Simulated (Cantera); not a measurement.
# Adiabatic ignition

An adiabatic, constant-pressure homogeneous reactor starts with C2H4 : O2 : N2 = 1 : 3 : 11.3 (molar parts), at 1200 K and 500000 Pa.

Detailed kinetics in Cantera: GRI-Mech 3.0 (53 species, 325 reactions). GRI-Mech 3.0 was tuned for natural gas; its chemistry of ethylene as a main component is partial and can be far from experiment.

```json
[
 {"t (s)": "1.00e-6", "T (K)": "1200", "x C2H4": "0.0654", "x O2": "0.196", "x O": "<1e-12", "x C2H6": "<1e-12", "x CH4": "<1e-12", "x NO": "<1e-12"},
 {"t (s)": "4.39e-6", "T (K)": "1200", "x C2H4": "0.0654", "x O2": "0.196", "x O": "<1e-12", "x C2H6": "<1e-12", "x CH4": "<1e-12", "x NO": "<1e-12"},
 {"t (s)": "1.92e-5", "T (K)": "1200", "x C2H4": "0.0654", "x O2": "0.196", "x O": "<1e-12", "x C2H6": "<1e-12", "x CH4": "4.19e-12", "x NO": "<1e-12"},
 {"t (s)": "8.43e-5", "T (K)": "1200", "x C2H4": "0.0654", "x O2": "0.196", "x O": "<1e-12", "x C2H6": "<1e-12", "x CH4": "1.13e-10", "x NO": "<1e-12"},
 {"t (s)": "0.000370", "T (K)": "1200", "x C2H4": "0.0654", "x O2": "0.196", "x O": "2.26e-11", "x C2H6": "1.09e-12", "x CH4": "1.42e-8", "x NO": "<1e-12"},
 {"t (s)": "0.00162", "T (K)": "2818", "x C2H4": "<1e-12", "x O2": "0.0179", "x O": "0.00351", "x C2H6": "<1e-12", "x CH4": "<1e-12", "x NO": "0.00933"},
 {"t (s)": "0.00711", "T (K)": "2816", "x C2H4": "<1e-12", "x O2": "0.0175", "x O": "0.00344", "x C2H6": "<1e-12", "x CH4": "<1e-12", "x NO": "0.0103"},
 {"t (s)": "0.0312", "T (K)": "2816", "x C2H4": "<1e-12", "x O2": "0.0175", "x O": "0.00344", "x C2H6": "<1e-12", "x CH4": "<1e-12", "x NO": "0.0103"},
 {"t (s)": "0.137", "T (K)": "2816", "x C2H4": "<1e-12", "x O2": "0.0175", "x O": "0.00344", "x C2H6": "<1e-12", "x CH4": "<1e-12", "x NO": "0.0103"},
 {"t (s)": "0.600", "T (K)": "2816", "x C2H4": "<1e-12", "x O2": "0.0175", "x O": "0.00344", "x C2H6": "<1e-12", "x CH4": "<1e-12", "x NO": "0.0103"}
]
```
x: mole fraction; the columns are a selection and need not sum to one.

* **time of steepest temperature rise**: 0.747 ms
* **temperature at 0.600 s**: 2816 K
* **equilibrium temperature**: 2816 K
* **x(C2H4) at 0.600 s**: <1e-12 (gas-phase equilibrium <1e-12)
* **x(O2) at 0.600 s**: 0.0175 (gas-phase equilibrium 0.0175)
* **x(O) at 0.600 s**: 0.00344 (gas-phase equilibrium 0.00344)
